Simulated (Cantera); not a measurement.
An adiabatic, constant-pressure homogeneous reactor starts with C₂H₄ : O₂ : N₂ = 1 : 2.73 : 10.3 (molar parts), equivalence ratio 1.1, at 1000 K and 10.0 bar. Integrator tolerance rtol = 1e-08.

Model: GRI-Mech 3.0 (53 species, 325 reactions), integrated in Cantera. GRI-Mech 3.0 was tuned for natural gas; its chemistry of ethylene as a main component is partial and can be far from experiment.

Q: What does this change do: 0.017 parts H2 added?

A: 
```csv
quantity,before,after
time of steepest temperature rise,78.0 ms,11.9 ms
temperature at 0.700 s,2800 K,2801 K
equilibrium temperature,2800 K,2801 K
x(C₂H₄) at 0.700 s,<1e-12 (gas-phase equilibrium <1e-12),<1e-12 (gas-phase equilibrium <1e-12)
x(O₂) at 0.700 s,0.00671 (gas-phase equilibrium 0.00671),0.00654 (gas-phase equilibrium 0.00654)
x(H₂) at 0.700 s,0.0103 (gas-phase equilibrium 0.0103),0.0105 (gas-phase equilibrium 0.0105)
x(NO₂) at 0.700 s,2.37e-6 (gas-phase equilibrium 2.37e-6),2.31e-6 (gas-phase equilibrium 2.31e-6)
x(H₂O₂) at 0.700 s,3.95e-7 (gas-phase equilibrium 3.95e-7),3.93e-7 (gas-phase equilibrium 3.93e-7)
x(CH₂CO) at 0.700 s,<1e-12 (gas-phase equilibrium <1e-12),<1e-12 (gas-phase equilibrium <1e-12)
x(N₂O) at 0.700 s,1.05e-6 (gas-phase equilibrium 1.05e-6),1.03e-6 (gas-phase equilibrium 1.03e-6)
```
